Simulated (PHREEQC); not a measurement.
0.031 mol of Pyrite (FeS2) reacts with 1 kg of water at 25 °C by the database's rate law, with log area 0.6 (m² per mol), exponents 0.67, 0.5 (O2) and -0.11 (H+). O2 is buffered at 0.21 atm. The system is closed to CO2. Precipitation was switched off in this run.

Base run: PHREEQC, ion-association model, phreeqc.dat. Each further column changes one thing. The table gives pH.

| time (s) | base | surface area ten times larger |
|---|---|---|
| 43750 | 5.16 | 4.28 |
| 131200 | 4.74 | 3.88 |
| 175000 | 4.63 | 3.78 |
| 262500 | 4.47 | 3.64 |
| 350000 | 4.36 | 3.55 |
| 393800 | 4.32 | 3.51 |
| 481200 | 4.25 | 3.45 |
| 568800 | 4.18 | 3.40 |
| 612500 | 4.16 | 3.38 |
| 700000 | 4.11 | 3.34 |

In at least one series the solution becomes supersaturated in solids that the run did not let form, among them Hematite.
